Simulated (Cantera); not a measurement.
Cantera run:

```python
import numpy as np
import cantera as ct

gas_names = """
    O3
""".split()
cond_names = """
    C(gr) Mg(cr) Mg(L) MgCO3(s)
""".split()


# ... load() reads the species with a 1 bar reference pressure and builds the phases ...
species = {s.name: s for s in load("nasa_gas.yaml", gas_names) + load("nasa_condensed.yaml", cond_names)}
# Each term lists the table entries of one substance; the one whose range holds T is used.
reactions = {
    'O3(g) + C + Mg = MgCO3':
        [(-1, ['O3']), (-1, ['C(gr)']), (-1, ['Mg(cr)', 'Mg(L)']), (1, ['MgCO3(s)'])],
}


def pick(names, T):
    return next(species[n] for n in names if species[n].thermo.min_temp <= T <= species[n].thermo.max_temp)


results = []
for label, terms in reactions.items():
    print(label)
    print("     T/K   dH/kJ  dS/(J/K)   dG/kJ   log10 K")
    for T in [300, 773, 798, 823, 848, 873, 898, 923, 948]:
        used = [(nu, pick(names, T)) for nu, names in terms]
        dH = sum(nu * s.thermo.h(T) for nu, s in used) / 1e6
        dS = sum(nu * s.thermo.s(T) for nu, s in used) / 1e3
        dG = dH - T * dS / 1e3
        logK = -dG * 1e6 / (ct.gas_constant * T * np.log(10))
        results.append((label, T, dH, dS, dG, logK, [s.name for _, s in used]))
        print(f"{T:8g} {dH:8.1f} {dS:8.1f} {dG:8.1f} {logK:8.2f}")
```

Output:

```
O3(g) + C + Mg = MgCO3
     T/K   dH/kJ  dS/(J/K)   dG/kJ   log10 K
     300  -1253.5   -211.4  -1190.1   207.21
     773  -1248.1   -201.5  -1092.3    73.81
     798  -1247.6   -200.9  -1087.3    71.17
     823  -1247.2   -200.4  -1082.3    68.69
     848  -1246.7   -199.8  -1077.3    66.35
     873  -1246.2   -199.2  -1072.3    64.16
     898  -1245.7   -198.7  -1067.3    62.08
     923  -1245.2   -198.1  -1062.3    60.12
     948  -1253.1   -206.7  -1057.2    58.25
```

Standard-state values (1 bar) from the NASA 1993 polynomials, evaluated with Cantera. Condensed species are held in their standard states even where they would react or evaporate.
